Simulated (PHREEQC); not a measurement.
A solution holds 0.0019 mol/kgw HNO3, 0.00099 mol/kgw Fe(NO3)3 and 0.0029 mol/kgw CO2, at 85 °C. Closed to the air; pH follows from the charge balance.

Computed with PHREEQC (ion-association model, wateq4f.dat).

**Question.** Give the saturation index SI = log(IAP/K) of Hematite (Fe2O3), Goethite (FeOOH), before anything precipitates. Which could form?

**Answer.** Hematite +13.00; Goethite +5.38. Supersaturated: Hematite, Goethite. (pH 2.53.)

Constants without temperature data keep their 25 °C values here.

A positive SI says that a solid can form, not how fast.
